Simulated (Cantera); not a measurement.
Feed: 1 mol FeS₂, a varied amount of SO₃, 2 mol CO₂, held at 1 atm.

These are equilibrium values from Cantera (NASA tables, ideal gas, pure condensed phases), not measurements of a reactor. Candidate condensed phases: C, Fe, Fe(CO)₅, FeO, FeS, FeSO₄, FeS₂, Fe₂O₃, Fe₂(SO₄)₃, Fe₃O₄, S; 25 gas species. Mutual solubility and eutectic melting of coexisting phases are not modelled. FeS: taken at fixed stoichiometry. Kinetics and transport are ignored.

### Question
What condenses at these points (T in K, n(SO₃) in mol): (1100, 1.6); (725, 1.1); (800, 0.68); (1025, 1.6); (1175, 0.46); (950, 0.46); (800, 0.68)?

### Answer
| T (K) | n(SO₃) in mol | condensed phases | Fe condensed (%) |
|---|---|---|---|
| 1100 | 1.6 | FeS + Fe₃O₄ | 100.0 |
| 725 | 1.1 | FeS₂ + Fe₃O₄ | 100.0 |
| 800 | 0.68 | FeS₂ + Fe₃O₄ | 100.0 |
| 1025 | 1.6 | FeS | 100.0 |
| 1175 | 0.46 | FeS | 100.0 |
| 950 | 0.46 | FeS + FeS₂ | 100.0 |
| 800 | 0.68 | FeS₂ + Fe₃O₄ | 100.0 |
